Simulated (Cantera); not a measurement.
Input (Python, Cantera):

```python
import numpy as np
import cantera as ct

gas = ct.Solution("gri30.yaml")
gas.TPX = 1250, 100000, {'C2H4': 1, 'O2': 6.82, 'N2': 25.6}
reactor = ct.IdealGasReactor(gas, energy="on", clone=False)
net = ct.ReactorNet([reactor])
net.rtol, net.atol = 1e-08, 1e-16
show = ['C2H4', 'O2', 'C2H', 'OH', 'NO2']
times = np.geomspace(6e-06, 0.2, 10)

steps = ct.SolutionArray(gas, extra=["t"])
rows = []
print(f"{'t/s':>10s}{'T/K':>9s}{'P/Pa':>11s}" + "".join(f"{s:>11s}" for s in show))
for t in times:
    while net.time < t:
        t_next = net.step()
        steps.append(gas.state, t=t_next)
    rows.append([np.interp(t, steps.t, y) for y in (steps.T, steps.P, *steps(*show).X.T)])
    print(f"{t:10.3e}{rows[-1][0]:9.1f}{rows[-1][1]:11.4g}" + "".join(f"{x:11.3e}" for x in rows[-1][2:]))
rate = np.gradient(steps.T, steps.t)
print("integrator steps:", len(steps.t))
if steps.T.max() > steps.T[0] + 200:
    print(f"time of steepest temperature rise: {steps.t[rate.argmax()]:.4e} s")
gas.TPX = 1250, 100000, {'C2H4': 1, 'O2': 6.82, 'N2': 25.6}
gas.equilibrate("UV")
print(f"equilibrium (UV): T = {gas.T:.1f} K  " + "  ".join(f"{s} {gas[s].X[0]:.3e}" for s in show))
```

Output:

```
       t/s      T/K       P/Pa       C2H4         O2        C2H         OH        NO2
 6.000e-06   1250.0      1e+05  2.992e-02  2.041e-01  1.414e-21  2.097e-12  1.006e-29
 1.909e-05   1250.0      1e+05  2.992e-02  2.041e-01  3.500e-20  1.643e-11  5.221e-28
 6.071e-05   1250.0      1e+05  2.992e-02  2.041e-01  8.994e-18  1.321e-09  1.191e-24
 1.931e-04   1979.9  1.639e+05  7.315e-09  1.266e-01  1.168e-10  8.233e-03  1.148e-09
 6.142e-04   2469.0  1.987e+05  2.383e-29  1.124e-01  1.232e-24  7.245e-03  4.974e-07
 1.954e-03   2469.9  1.987e+05  1.963e-29  1.117e-01  1.041e-24  7.046e-03  1.854e-06
 6.214e-03   2462.2  1.981e+05  1.684e-29  1.099e-01  8.607e-25  6.858e-03  5.371e-06
 1.977e-02   2449.7   1.97e+05  1.304e-29  1.070e-01  6.289e-25  6.561e-03  1.097e-05
 6.288e-02   2443.9  1.965e+05  1.158e-29  1.057e-01  5.437e-25  6.429e-03  1.350e-05
 2.000e-01   2443.8  1.965e+05  1.154e-29  1.056e-01  5.415e-25  6.425e-03  1.357e-05
integrator steps: 1692
time of steepest temperature rise: 1.8742e-04 s
equilibrium (UV): T = 2443.8 K  C2H4 1.506e-29  O2 1.056e-01  C2H 5.907e-25  OH 6.425e-03  NO2 1.357e-05
```

Cantera simulation using GRI-Mech 3.0 (53 species, 325 reactions); the numbers are that mechanism's predictions, not measurements. GRI-Mech 3.0 was tuned for natural gas; its chemistry of ethylene as a main component is partial and can be far from experiment.
